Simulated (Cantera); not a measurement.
## Ti(NMe₂)₄ + NH₃ + N₂ (titanium nitride, carbide and oxide coatings)

Charge: 1 mol Ti(NMe₂)₄, 0.26 mol NH₃, 17 mol N₂, equilibrated at 752 °C and 11.0 mbar.

These are equilibrium values from Cantera (NASA tables, ideal gas, pure condensed phases), not measurements of a reactor. Candidate condensed phases: C, C₆H₆, C₇H₈, C₈H₁₈, Ti, TiC, TiN; 93 gas species. The feed counts by its element totals alone. TiN: taken at fixed stoichiometry. The numbers say what is thermodynamically allowed, not how fast it happens.

```json
{
 "x(N₂)": "0.601",
 "x(H₂)": "0.399",
 "x(CH₄)": "0.000129",
 "x(HCN)": "3.76e-6",
 "x(NH₃)": "1.06e-6",
 "n(C(graphite))": "8.00 mol",
 "n(TiN(s))": "1.00 mol",
 "gas_amount": "31.02 mol",
 "log10 activity of Ti(α) (absent)": "-11.17"
}
```
